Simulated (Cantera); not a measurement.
## Gas-phase reforming

An isothermal, constant-pressure homogeneous reactor starts with CH4 : CO2 : H2 : N2 = 1 : 0.59 : 0.27 : 0.014 (molar parts), at 2123 K and 7.50 bar.

Detailed kinetics in Cantera: GRI-Mech 3.0 (53 species, 325 reactions). GRI-Mech 3.0 stops at C3 and has no aromatics, soot or wall deposition, so with more carbon than oxygen in the feed, carbon stays in small species such as C2H2 where larger ones or solid carbon would form.

| t (s) | x CH4 | x CO2 | x H2 | x H | x CH2CO |
|---|---|---|---|---|---|
| 3.00e-5 | 0.150 | 0.175 | 0.419 | 0.000760 | 5.93e-5 |
| 0.000133 | 0.0437 | 0.0496 | 0.427 | 0.000848 | 0.000127 |
| 0.000591 | 0.0191 | 0.0134 | 0.464 | 0.000924 | 9.14e-5 |
| 0.00262 | 0.0124 | 0.00592 | 0.537 | 0.000977 | 2.76e-5 |
| 0.0116 | 0.00697 | 0.000678 | 0.583 | 0.00101 | 4.36e-6 |
| 0.0516 | 0.00611 | 1.98e-6 | 0.589 | 0.00101 | 2.27e-6 |
| 0.229 | 0.00611 | 1.69e-6 | 0.589 | 0.00101 | 2.27e-6 |
| 1.02 | 0.00611 | 1.69e-6 | 0.589 | 0.00101 | 2.27e-6 |
| 4.51 | 0.00611 | 1.69e-6 | 0.589 | 0.00101 | 2.26e-6 |
| 20.0 | 0.00610 | 1.70e-6 | 0.589 | 0.00101 | 2.26e-6 |
x: mole fraction; the columns are a selection and need not sum to one.

Equilibrium at this temperature and pressure: CH4 0.00596, CO2 1.75e-6, H2 0.589, H 0.00101, CH2CO 2.21e-6 (gas phase only).
